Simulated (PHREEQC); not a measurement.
0.59 g of hydrous ferric oxide (600 m²/g; 0.2 weak and 0.005 strong sites per Fe, Dzombak-Morel constants, diffuse double layer) in 1 kg of water with 0.001 mol/kgw of an inert sodium salt and 0.00022 mol CdCl2, at 25 °C; the pH is set by adding NaOH or the inert anion's acid. O2 is buffered at 0.21 atm. CO2 from the air is kept out. Precipitation was switched off in this run.

Base run: PHREEQC, ion-association model, wateq4f.dat. Each further column changes one thing. The table gives surface charge σ (C/m²).

```csv
pH,base,background salt from 0.001 to 0.0001 mol/kgw,oxide from 0.59 to 2.9 g/kgw
3,0.274,0.257,(withheld)
4.33,0.109,0.087,0.123
5.67,0.033,0.024,0.034
7,0.009,0.006,0.007
8.33,0.001,(withheld),-0.001
9.67,-0.008,-0.005,(withheld)
11,-0.042,-0.035,-0.059
```

**Question.** What belongs in the gaps?

**Answer.** 
- 3, oxide from 0.59 to 2.9 g/kgw: 0.297
- 8.33, background salt from 0.001 to 0.0001 mol/kgw: 0.000
- 9.67, oxide from 0.59 to 2.9 g/kgw: -0.012

The oxide is taken as insoluble; below pH 4 it would dissolve.
